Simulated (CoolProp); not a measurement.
Acetone at 293.15 K and 0.0155 MPa is compressed adiabatically to 0.0239 MPa with isentropic efficiency 0.85. Each further row changes one setting.

The numbers come from the reference Helmholtz-energy equation of state, Lemmon 2006 in CoolProp. It is a short technical equation, of lower accuracy than the large ones.

```json
[
 {"case": "as stated", "work (kJ/kg)": "21.6", "final temperature (K)": "310.2", "final density (kg/m³)": "0.547"},
 {"case": "efficiency 1", "work (kJ/kg)": "18.3", "final temperature (K)": "307.8", "final density (kg/m³)": "0.551"},
 {"case": "efficiency 0.65", "work (kJ/kg)": "28.2", "final temperature (K)": "315.0", "final density (kg/m³)": "0.538"}
]
```
